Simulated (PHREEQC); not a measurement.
PHREEQC input (ion-association model, wateq4f.dat):

```
SOLUTION 1
  temp 20
  units mmol/kgw
  pH 7 charge
  N(5) 9.9
  Ag 9.9
END
```

Output (species under 1e-10 mol/kgw left out):

```
Initial solution 1.

-----------------------------Solution composition------------------------------

	Elements           Molality       Moles

	Ag                9.900e-03   9.900e-03
	N(5)              9.900e-03   9.900e-03

----------------------------Description of solution----------------------------

                                       pH  =   6.912      Charge balance
                                       pe  =   4.000
                        Activity of water  =   1.000
                 Ionic strength (mol/kgw)  =   9.860e-03
                       Mass of water (kg)  =   1.000e+00
                 Total alkalinity (eq/kg)  =   2.020e-16
                       Temperature (°C)  =  20.00
                  Electrical balance (eq)  =  -4.486e-12
 Percent error, 100*(Cat-|An|)/(Cat+|An|)  =  -0.00
                               Iterations  =   3
                                  Total H  = 1.110124e+02
                                  Total O  = 5.553592e+01

----------------------------Distribution of species----------------------------

                                               Log       Log       Log    mole V
   Species          Molality    Activity  Molality  Activity     Gamma  cm³/mol

   H+              1.340e-07   1.225e-07    -6.873    -6.912    -0.039      0.00
   OH-             6.146e-08   5.540e-08    -7.211    -7.256    -0.045     (0)
   H2O             5.551e+01   9.997e-01     1.744    -0.000     0.000     18.05
Ag            9.900e-03
   Ag+             9.859e-03   8.906e-03    -2.006    -2.050    -0.044     (0)
   AgNO3           4.044e-05   4.053e-05    -4.393    -4.392     0.001     (0)
   AgOH            7.251e-08   7.267e-08    -7.140    -7.139     0.001     (0)
N(5)          9.900e-03
   NO3-            9.860e-03   8.874e-03    -2.006    -2.052    -0.046     (0)
   AgNO3           4.044e-05   4.053e-05    -4.393    -4.392     0.001     (0)

------------------------------Saturation indices-------------------------------

  Phase               SI** log IAP   log K(293 K,   1 atm)

  Ag2O             -2.99      9.72   12.71  Ag2O
  AgMetal           7.78     -6.05  -13.83  Ag
  H2(g)           -21.82    -24.95   -3.13  H2
  H2O(g)           -1.64     -0.00    1.64  H2O
  O2(g)           -41.26    -44.12   -2.85  O2

**For a gas, SI = log10(fugacity). Fugacity = pressure * phi / 1 atm.
  For ideal gases, phi = 1.
```

This is a speciation only: nothing precipitates in the calculation. Rows of some solids may be left out of the saturation table. The pe isn't typed and stays at its default of 4, so the indices of metals, sulfur and redox gases mean little.
